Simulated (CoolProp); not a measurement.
A simple Rankine cycle with R1234ze(Z): condensing at 306.15 K, boiler at 0.67 MPa, turbine inlet 383 K, turbine efficiency 0.6, pump efficiency 0.6, no recuperator. Each further row changes one setting.

Computed with CoolProp (reference Helmholtz-energy equation of state, Akasaka 2019).

```tsv
case	thermal efficiency (%)	net work (kJ/kg)	heat in (kJ/kg)	turbine exit temperature (K)	volume ratio over the turbine
as stated	5.6	15.0	267	359.5	2.91
turbine inlet 403 K	5.6	16.1	288	380.2	(withheld)
condensing temperature 298.15 K	6.8	18.8	277	354.4	(withheld)
boiler pressure 0.469 MPa	3.9	10.4	271	368.2	2.01
turbine efficiency 0.5	4.7	12.4	267	(withheld)	(withheld)
```

Task: What belongs in the gaps?

Result: 
- turbine inlet 403 K, volume ratio over the turbine: 2.88
- condensing temperature 298.15 K, volume ratio over the turbine: 3.78
- turbine efficiency 0.5, turbine exit temperature (K): 362.2
- turbine efficiency 0.5, volume ratio over the turbine: 2.93
